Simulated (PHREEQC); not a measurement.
PHREEQC input (ion-association model, phreeqc.dat):

```
SOLUTION 1
  temp 20
  units mol/kgw
  pH 7 charge
  F 0.011
  K 0.0096
  Cl 1.4e-05
  C(4) 1 CO2(g) -3.4
END
```

Output (species under 1e-12 mol/kgw left out):

```
Initial solution 1.

-----------------------------Solution composition------------------------------

	Elements           Molality       Moles

	C(4)              1.563e-05   1.563e-05  Equilibrium with CO2(g)
	Cl                1.400e-05   1.400e-05
	F                 1.100e-02   1.100e-02
	K                 9.600e-03   9.600e-03

----------------------------Description of solution----------------------------

                                       pH  =   3.978      Charge balance
                                       pe  =   4.000
    Specific Conductance (µS/cm,  20°C)  = 1059
                        Density (g/cm³)  =   0.99870
                               Volume (L)  =   1.00189
                        Activity of water  =   1.000
                 Ionic strength (mol/kgw)  =   9.715e-03
                       Mass of water (kg)  =   1.000e+00
                 Total alkalinity (eq/kg)  =  -1.414e-03
                       Total CO2 (mol/kg)  =   1.563e-05
                       Temperature (°C)  =  20.00
                  Electrical balance (eq)  =   7.632e-15
 Percent error, 100*(Cat-|An|)/(Cat+|An|)  =   0.00
                               Iterations  =  18
                                  Total H  = 1.110138e+02
                                  Total O  = 5.550625e+01

----------------------------Distribution of species----------------------------

                                               Log       Log       Log    mole V
   Species          Molality    Activity  Molality  Activity     Gamma  cm³/mol

   H+              1.150e-04   1.052e-04    -3.939    -3.978    -0.039      0.00
   OH-             7.211e-11   6.504e-11   -10.142   -10.187    -0.045     -4.26
   H2O             5.551e+01   9.996e-01     1.744    -0.000     0.000     18.05
C(4)          1.563e-05
   CO2             1.556e-05   1.559e-05    -4.808    -4.807     0.001     34.19
   HCO3-           6.780e-08   6.149e-08    -7.169    -7.211    -0.042     24.36
   (CO2)2          3.757e-12   3.765e-12   -11.425   -11.424     0.001     68.37
Cl            1.400e-05
   Cl-             1.400e-05   1.264e-05    -4.854    -4.898    -0.044     17.97
F             1.100e-02
   F-              9.656e-03   8.710e-03    -2.015    -2.060    -0.045     -1.33
   HF              1.254e-03   1.257e-03    -2.902    -2.901     0.001     12.26
   HF2-            4.458e-05   4.029e-05    -4.351    -4.395    -0.044     21.87
K             9.600e-03
   K+              9.600e-03   8.662e-03    -2.018    -2.062    -0.045      8.89

------------------------------Saturation indices-------------------------------

  Phase               SI** log IAP   log K(293 K,   1 atm)

  CO2(g)           -3.40     -4.81   -1.41  CO2	 Pressure   0.0 atm, phi 1.000
  H2(g)           -16.00    -19.08   -3.09  H2
  H2O(g)           -1.63     -0.00    1.63  H2O
  O2(g)           -53.00    -55.85   -2.85  O2
  Sylvite          -7.84     -6.96    0.87  KCl

**For a gas, SI = log10(fugacity). Fugacity = pressure * phi / 1 atm.
  For ideal gases, phi = 1.
```

This is a speciation only: nothing precipitates in the calculation. Rows of some solids may be left out of the saturation table. The pe isn't typed and stays at its default of 4, so the indices of metals, sulfur and redox gases mean little.
